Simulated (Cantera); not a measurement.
A perfectly stirred reactor is fed with C2H6 : O2 : N2 = 0.0097 : 0.057 : 1 (molar parts), at 0.600 bar; it is held at 1173 K, and followed from long to short residence time.

Computed with Cantera and GRI-Mech 3.0 (53 species, 325 reactions). The temperature is held fixed by assumption; the heat of reaction is taken as removed at once.

### Question
What does this change do: temperature 1173 to 900 K?

### Answer
```csv
quantity,before,after
x(C2H6) at τ = 0.990 s,3.54e-6,0.00909
x(O2) at τ = 0.990 s,0.0217,0.0534
x(CH2CO) at τ = 0.990 s,3.13e-6,<1e-12
x(C2H4) at τ = 0.990 s,7.21e-6,3.07e-7
x(H2O) at τ = 0.990 s,0.0271,1.79e-7
x(C2H6) at τ = 13.0 ms,9.17e-5,0.00909
x(O2) at τ = 13.0 ms,0.0253,0.0534
x(CH2CO) at τ = 13.0 ms,2.53e-5,<1e-12
x(C2H4) at τ = 13.0 ms,6.26e-5,1.27e-9
x(H2O) at τ = 13.0 ms,0.0257,8.87e-11
```

### Question
What does this change do: pressure from 0.600 bar to 1.00 bar?

### Answer
```csv
quantity,before,after
x(C2H6) at τ = 0.990 s,3.54e-6,3.82e-6
x(O2) at τ = 0.990 s,0.0217,0.0217
x(CH2CO) at τ = 0.990 s,3.13e-6,3.83e-6
x(C2H4) at τ = 0.990 s,7.21e-6,9.34e-6
x(H2O) at τ = 0.990 s,0.0271,0.0271
x(C2H6) at τ = 13.0 ms,9.17e-5,0.000120
x(O2) at τ = 13.0 ms,0.0253,0.0260
x(CH2CO) at τ = 13.0 ms,2.53e-5,4.78e-5
x(C2H4) at τ = 13.0 ms,6.26e-5,0.000133
x(H2O) at τ = 13.0 ms,0.0257,0.0254
```
